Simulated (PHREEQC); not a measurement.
Predominance of Fe at 25 °C: total Fe 0.0003 mol/kgw, in an inert sodium salt; pH is set by adding NaOH or an inert acid, and the ionic strength runs from 0.0020 to 0.14 mol/kgw over the map. No CO2 enters from the air. The second axis is pe, inside the stability field of water, with full redox equilibrium. The run lets Hematite, Magnetite precipitate or redissolve, and no other solid.  Each point names the form that holds most of the Fe.

Computed with PHREEQC (ion-association model, wateq4f.dat).

Which form predominates at each of these points? (1) pH 12, pe -10 (Eh -0.59 V); (2) pH 4, pe -1 (Eh -0.06 V); (3) pH 1, pe 9 (Eh 0.53 V); (4) pH 13, pe -3 (Eh -0.18 V); (5) pH 6, pe 5 (Eh 0.30 V).

(1) Magnetite (solid); (2) Fe+2; (3) Fe+2; (4) Hematite (solid); (5) Hematite (solid).

Phases and species missing from the database can't appear, and slow reactions may keep a real system off this map.  Solid Fe(OH)2 and iron metal are not in the database.
